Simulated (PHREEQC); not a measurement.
# Buffer

Consider water at 20 °C with 0.13 mol/kgw KHCO3, 0.0019 mol/kgw K2HPO4 and 0.0029 mol/kgw KCl. Closed to the air; pH follows from the charge balance.

Computed with PHREEQC (ion-association model, wateq4f.dat).

Each row changes one thing in this solution. This is a speciation only: nothing precipitates in the calculation.

```
case                                     pH  ionic strength (mol/kgw)  CO3-2 (mol/kgw)  HPO4-2 (mol/kgw)  CO2 (mol/kgw)  KHPO4- (mol/kgw)
-------------------------------------  ----  ------------------------  ---------------  ----------------  -------------  ----------------
as made                                8.16                     0.140          0.00168           0.00167        0.00160          0.000145
K2HPO4 from 0.0019 to 0.00209 mol/kgw  8.16                     0.140          0.00168           0.00184        0.00159          0.000160
KCl from 0.0029 to 0.00319 mol/kgw     8.16                     0.140          0.00168           0.00167        0.00160          0.000146
KCl from 0.0029 to 0.0058 mol/kgw      8.15                     0.143          0.00168           0.00167        0.00160          0.000147
temperature from 20 to 65 °C           7.97                     0.140          0.00203           0.00167        0.00195          0.000132
diluted 100-fold with water            8.34                   0.00140          1.32e-5           1.78e-5        1.35e-5           4.01e-8
```

Species that the database lacks are ignored. H3PO4, which wateq4f.dat lacks, is added to it with the constant of phreeqc.dat. At this temperature some constants are extrapolated from 25 °C, and those without enthalpy data are left unchanged.
